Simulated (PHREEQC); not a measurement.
A solution holds 0.034 mol MgCl2, 0.00061 mol Na2SO4 and 0.22 mol KCl per kg of water, at 25 °C. Closed to the air; pH follows from the charge balance.

Equilibrium calculation in PHREEQC: ion-association model, wateq4f.dat.

Give the saturation index SI = log(IAP/K) of Brucite (Mg(OH)2), Halite (NaCl), before anything precipitates. Which could form?

Brucite -5.53; Halite -5.35. All of them are undersaturated.
